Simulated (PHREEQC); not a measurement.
Part of a PHREEQC output (ion-association model, wateq4f.dat) (species under 1e-09 mol/kgw left out):

```
Initial solution 1.

-----------------------------Solution composition------------------------------

	Elements           Molality       Moles

	Br                8.600e-03   8.600e-03
	Cl                9.000e-04   9.000e-04
	Cu(2)             1.650e-03   1.650e-03
	S(6)              1.200e-03   1.200e-03

----------------------------Description of solution----------------------------

                                       pH  =   2.147      Charge balance
                                       pe  =   4.000
                        Activity of water  =   1.000
                 Ionic strength (mol/kgw)  =   1.312e-02
                       Mass of water (kg)  =   1.000e+00
                 Total alkalinity (eq/kg)  =  -8.600e-03
                       Temperature (°C)  =  67.00
                  Electrical balance (eq)  =   1.158e-13
 Percent error, 100*(Cat-|An|)/(Cat+|An|)  =   0.00
                               Iterations  =   9
                                  Total H  = 1.110210e+02
                                  Total O  = 5.551102e+01

----------------------------Distribution of species----------------------------

                                               Log       Log       Log    mole V
   Species          Molality    Activity  Molality  Activity     Gamma  cm³/mol

   H+              7.950e-03   7.131e-03    -2.100    -2.147    -0.047      0.00
   H2O             5.551e+01   9.997e-01     1.744    -0.000     0.000     18.39
Br            8.600e-03
   Br-             8.600e-03   7.581e-03    -2.066    -2.120    -0.055     (0)
Cl            9.000e-04
   Cl-             8.860e-04   7.792e-04    -3.053    -3.108    -0.056     (0)
   CuCl+           1.402e-05   1.235e-05    -4.853    -4.908    -0.055     (0)
   CuCl2           7.673e-09   7.696e-09    -8.115    -8.114     0.001     (0)
Cu(2)         1.650e-03
   Cu+2            1.562e-03   9.710e-04    -2.806    -3.013    -0.206     (0)
   CuSO4           7.414e-05   7.436e-05    -4.130    -4.129     0.001     (0)
   CuCl+           1.402e-05   1.235e-05    -4.853    -4.908    -0.055     (0)
   CuCl2           7.673e-09   7.696e-09    -8.115    -8.114     0.001     (0)
   CuOH+           1.545e-09   1.361e-09    -8.811    -8.866    -0.055     (0)
S(6)          1.200e-03
   HSO4-           6.502e-04   5.740e-04    -3.187    -3.241    -0.054     (0)
   SO4-2           4.757e-04   2.909e-04    -3.323    -3.536    -0.214     (0)
   CuSO4           7.414e-05   7.436e-05    -4.130    -4.129     0.001     (0)

------------------------------Saturation indices-------------------------------

  Phase               SI** log IAP   log K(340 K,   1 atm)

  Antlerite       -12.28     -3.99    8.29  Cu3(OH)4SO4
  Atacamite        -8.34     -2.69    5.65  Cu2(OH)3Cl
  Brochantite     -18.05     -2.71   15.34  Cu4(OH)6SO4
  Chalcanthite     -4.04     -6.55   -2.51  CuSO4:5H2O
  Cu(OH)2          -5.98      1.28    7.26  Cu(OH)2
  CuOCuSO4        -13.58     -5.27    8.31  CuO:CuSO4
  CuSO4            -7.92     -6.55    1.37  CuSO4
  H2(g)           -12.29    -15.60   -3.31  H2
  H2O(g)           -0.56     -0.00    0.56  H2O
  Langite         -15.91     -2.71   13.21  Cu4(OH)6SO4:H2O
  Melanothallite  -11.84     -9.23    2.61  CuCl2
  O2(g)           -46.21    -49.29   -3.08  O2
  Tenorite         -4.96      1.28    6.24  CuO

**For a gas, SI = log10(fugacity). Fugacity = pressure * phi / 1 atm.
  For ideal gases, phi = 1.
```

Q: What share of the Cl does its main species hold, and what mean charge does dissolved Cl carry?

A: Cl- holds 98 % of the Cl; over all its species the charge per Cl is -0.97.

No solid was allowed to form. Species that the database lacks are ignored. Away from 25 °C the constants follow the database's enthalpies or fits; those with neither stay at their 25 °C values. Rows of some solids may be left out of the saturation table. The pe isn't typed and stays at its default of 4, so the indices of metals, sulfur and redox gases mean little. Solids whose constants lack an enthalpy keep their 25 °C log K in the table.
